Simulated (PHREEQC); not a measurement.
A solution holds 0.0031 mol/kgw BaCl2, 6e-05 mol/kgw Na2CO3 and 0.27 mol/kgw NaCl, at 25 °C. Closed to the air; pH follows from the charge balance.

All values are PHREEQC results (ion-association model, wateq4f.dat), not measurements.

**Question.** Give the saturation index SI = log(IAP/K) of Natron (Na2CO3:10H2O), Halite (NaCl), Nahcolite (NaHCO3), before anything precipitates. Which could form?

**Answer.** Natron -5.71; Halite -3.01; Nahcolite -4.78. All of them are undersaturated. (pH 9.38.)

A positive SI says that a solid can form, not how fast.
